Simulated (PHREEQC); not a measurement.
PHREEQC input (Pitzer model, pitzer.dat):

```
SOLUTION 1
  temp 25
  units mol/kgw
  pH 7 charge
  C(4) 2.1
  Na 4.2
  Cl 0.36
  K 0.36
END
```

Output (species under 1e-10 mol/kgw left out):

```
Initial solution 1.

-----------------------------Solution composition------------------------------

	Elements           Molality       Moles

	C(4)              2.100e+00   2.100e+00
	Cl                3.600e-01   3.600e-01
	K                 3.600e-01   3.600e-01
	Na                4.200e+00   4.200e+00

----------------------------Description of solution----------------------------

                                       pH  =  11.914      Charge balance
                                       pe  =   4.000
    Specific Conductance (µS/cm,  25°C)  = 109574
                        Density (g/cm³)  =   1.20035
                               Volume (L)  =   1.04099
                        Activity of water  =   0.909
                 Ionic strength (mol/kgw)  =   6.652e+00
                       Mass of water (kg)  =   1.000e+00
                 Total alkalinity (eq/kg)  =   4.200e+00
                       Total CO2 (mol/kg)  =   2.100e+00
                       Temperature (°C)  =  25.00
                  Electrical balance (eq)  =   1.559e-14
 Percent error, 100*(Cat-|An|)/(Cat+|An|)  =   0.00
                               Iterations  =  19
                         Gamma iterations  =   5
                      Osmotic coefficient  =   0.75425
                         Density of water  =   0.99704
                                  Total H  = 1.110281e+02
                                  Total O  = 6.181403e+01

----------------------------Distribution of species----------------------------

                                                    MacInnes  MacInnes
                                MacInnes       Log       Log       Log    mole V
   Species          Molality    Activity  Molality  Activity     Gamma  cm³/mol

   OH-             7.809e-03   7.539e-03    -2.107    -2.123    -0.015      5.55
   H2O             5.551e+01   9.089e-01     1.744    -0.041     0.000     18.07
C(4)          2.100e+00
   CO3-2           2.092e+00   6.933e-02     0.321    -1.159    -1.480      9.61
   HCO3-           7.809e-03   1.848e-03    -2.107    -2.733    -0.626     38.15
   CO2             2.580e-09   5.445e-09    -8.588    -8.264     0.324     34.43
Cl            3.600e-01
   Cl-             3.600e-01   2.259e-01    -0.444    -0.646    -0.202     20.19
K             3.600e-01
   K+              3.600e-01   2.274e-01    -0.444    -0.643    -0.199     12.41
Na            4.200e+00
   Na+             4.200e+00   1.908e+00     0.623     0.281    -0.343      1.39

------------------------------Saturation indices-------------------------------

  Phase               SI** log IAP   log K(298 K,   1 atm)

  CO2(g)           -6.80     -8.26   -1.47  CO2
  H2O(g)           -1.54     -0.04    1.50  H2O
  Halite           -1.95     -0.37    1.58  NaCl
  Kalicinite       -3.78    -13.72   -9.94  KHCO3
  Nahcolite        -2.05    -12.79  -10.74  NaHCO3
  Natron           -0.19     -1.01   -0.82  Na2CO3:10H2O
  Sylvite          -2.19     -1.29    0.90  KCl
  Trona            -2.09    -13.47  -11.38  Na3H(CO3)2:2H2O

**For a gas, SI = log10(fugacity). Fugacity = pressure * phi / 1 atm.
  For ideal gases, phi = 1.
```

This is a speciation only: nothing precipitates in the calculation. Species that the database lacks are ignored. In brines, pH and single-ion activities rest on the MacInnes convention. Rows of some solids may be left out of the saturation table. The pe isn't typed and stays at its default of 4, so the indices of metals, sulfur and redox gases mean little.
